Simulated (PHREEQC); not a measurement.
Make-up at 25 °C: 0.028 mol/kgw HCl, 4.8e-05 mol/kgw FeCl3 and 0.24 mol/kgw MnSO4. Closed to the air; pH follows from the charge balance.

Equilibrium calculation in PHREEQC: ion-association model, phreeqc.dat.

### Question
Give the saturation index SI = log(IAP/K) of Fe(OH)3(a) (Fe(OH)3), Goethite (FeOOH), Hematite (Fe2O3), before anything precipitates. Which could form?

### Answer
Fe(OH)3(a) -5.41; Goethite +0.48; Hematite +2.97. Supersaturated: Goethite, Hematite. (pH 2.19.)
